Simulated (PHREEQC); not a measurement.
Model water analysis in mg/kgw, 25 °C, pH 7.97, pe -0.1:

| constituent | mg/kgw |
|---|---|
| Na | 53.7 |
| K | 47.4 |
| Ca | 93.8 |
| Mg | 317 |
| Cl | 368 |
| S(6) as SO4 | 869 |
| Alkalinity as HCO3 | 342 |
| Fe(2) | 3.51 |
| Mn(2) | 1.46 |
| N(-3) as NH4 | 4.86 |
| Ba | 2.75 |
| B | 0.518 |

Valence states are taken as typed.

Computed with PHREEQC (ion-association model, phreeqc.dat).

### Question
The ionic strength comes out as 0.0441 mol/kgw. What activity coefficients do CaHCO3+, OH-, FeHCO3+, Fe+2, Ba+2 get?

### Answer
CaHCO3+ 0.84, OH- 0.82, FeHCO3+ 0.83, Fe+2 0.50, Ba+2 0.47.

Precipitation was switched off in this run. Examples of supersaturated solids here: Barite, Siderite. Others may be too.
